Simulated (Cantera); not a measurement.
# Ignition delay

Mixture: 8.93 % C2H4, 19.1 % O2, 72.0 % N2, at 760 Torr, adiabatic and at constant volume. Ignition delay is the time to a rise of 400 K.

Model: GRI-Mech 3.0 (53 species, 325 reactions), integrated in Cantera. GRI-Mech 3.0 was tuned for natural gas; its chemistry of ethylene as a main component is partial and can be far from experiment.

```csv
T0 (K),delay (ms)
1200,0.494
1300,0.0987
1400,0.0457
1500,0.0273
1600,0.0184
1700,0.0133
1800,0.0101
1900,0.00786
2000,0.00628
```

- apparent activation energy between 1800 and 2000 K: 71 kJ/mol
